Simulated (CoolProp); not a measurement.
The fluid at 394.39 K and 0.362 MPa expands adiabatically to 0.0509 MPa with isentropic efficiency 0.7. The same conditions are run with several fluids, on thermodynamics alone (safety and materials aside).

Values from CoolProp's reference Helmholtz-energy equation of state of each fluid (diethyl ether: Thol 2014; R124: de Vries 1995; R143a: Lemmon and Jacobsen 2000; trans-2-butene: Lemmon 2005; chlorine: Thol 2021).

| fluid | work (kJ/kg) | final temperature (K) | final density (kg/m³) |
|---|---|---|---|
| diethyl ether | 55.2 | 360.6 | 1.27 |
| R124 | 30.1 | 355.2 | 2.37 |
| R143a | 48.3 | 346.9 | 1.49 |
| trans-2-butene | 72.3 | 351.4 | 0.986 |
| chlorine | 49.8 | 288.3 | 1.52 |
